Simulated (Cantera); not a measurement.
A closed system holds: 1 mol Cu, 0.12 mol NH3, 0.94 mol CO, held at 10.0 mbar.

Cantera equilibrium calculation (NASA polynomials, part measured and part estimated; ideal gas, pure solids and liquids). Candidate condensed phases: C, C6H6, C7H8, C8H18, Cu, CuO, Cu(OH)2, Cu2O, H2O; 139 gas species. Rates play no part.

log p: log10 of the partial pressure in bar; n: condensed amount in mol.

```csv
T (K),log p CO,log p H2,log p N2,log p Cu,log p CO2,log p H,n C(graphite),n Cu(s),n Cu(l)
1073,-2.10,-2.82,-3.29,[?],-5.05,-9.26,0.00122,1.00,0
1123,-2.10,-2.82,-3.29,[?],-5.42,-8.78,0.000535,1.00,0
1173,-2.10,-2.82,-3.29,[?],-5.75,-8.34,0.000248,1.000,0
1223,-2.10,-2.82,-3.29,[?],-6.06,-7.93,0.000118,1.000,0
1273,-2.10,-2.82,-3.29,[?],-6.34,-7.56,0,1.000,0
1323,-2.10,-2.82,-3.29,[?],-6.60,-7.21,0,1.000,0
1373,-2.10,-2.82,-3.29,[?],-6.71,-6.89,0,0,1.000
1423,-2.10,-2.82,-3.29,[?],-6.74,-6.59,0,0,1.000
1473,-2.10,-2.82,-3.29,[?],-6.77,-6.31,0,0,0.999
1523,-2.10,-2.82,-3.29,[?],-6.80,-6.04,0,0,0.999
1573,-2.10,-2.82,-3.30,[?],-6.82,-5.80,0,0,0.997
```

Question: Complete the blanks.

Answer: 
- 1073, log p Cu: -9.62
- 1123, log p Cu: -8.90
- 1173, log p Cu: -8.24
- 1223, log p Cu: -7.64
- 1273, log p Cu: -7.08
- 1323, log p Cu: -6.57
- 1373, log p Cu: -6.10
- 1423, log p Cu: -5.68
- 1473, log p Cu: -5.29
- 1523, log p Cu: -4.92
- 1573, log p Cu: -4.58
